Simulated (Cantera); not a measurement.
Gas-phase reforming

An isothermal, constant-pressure homogeneous reactor starts with CH₄ : H₂O : H₂ = 2.7 : 0.84 : 0.21 (molar parts), at 1350 K and 500000 Pa.

Cantera simulation using GRI-Mech 3.0 (53 species, 325 reactions); the numbers are that mechanism's predictions, not measurements. GRI-Mech 3.0 stops at C3 and has no aromatics, soot or wall deposition, so with more carbon than oxygen in the feed, carbon stays in small species such as C2H2 where larger ones or solid carbon would form.

| t (s) | x CH₄ | x H₂O | x H₂ | x H₂O₂ | x CH₂CO |
|---|---|---|---|---|---|
| 0.000300 | 0.720 | 0.224 | 0.0560 | <1e-12 | <1e-12 |
| 0.000668 | 0.720 | 0.224 | 0.0560 | <1e-12 | <1e-12 |
| 0.00149 | 0.720 | 0.224 | 0.0561 | <1e-12 | <1e-12 |
| 0.00331 | 0.720 | 0.224 | 0.0562 | <1e-12 | <1e-12 |
| 0.00737 | 0.719 | 0.224 | 0.0564 | <1e-12 | 5.01e-12 |
| 0.0164 | 0.718 | 0.224 | 0.0569 | <1e-12 | 1.17e-10 |
| 0.0366 | 0.716 | 0.224 | 0.0584 | <1e-12 | 2.60e-9 |
| 0.0814 | 0.711 | 0.223 | 0.0624 | <1e-12 | 3.68e-8 |
| 0.181 | 0.698 | 0.222 | 0.0719 | <1e-12 | 2.59e-7 |
| 0.403 | 0.671 | 0.219 | 0.0933 | <1e-12 | 9.79e-7 |
| 0.898 | 0.620 | 0.213 | 0.134 | <1e-12 | 2.14e-6 |
| 2.00 | 0.542 | 0.205 | 0.193 | <1e-12 | 3.29e-6 |
x: mole fraction; the columns are a selection and need not sum to one.

Equilibrium at this temperature and pressure: CH₄ 0.328, H₂O 5.08e-5, H₂ 0.512, H₂O₂ <1e-12, CH₂CO 4.85e-7 (gas phase only).
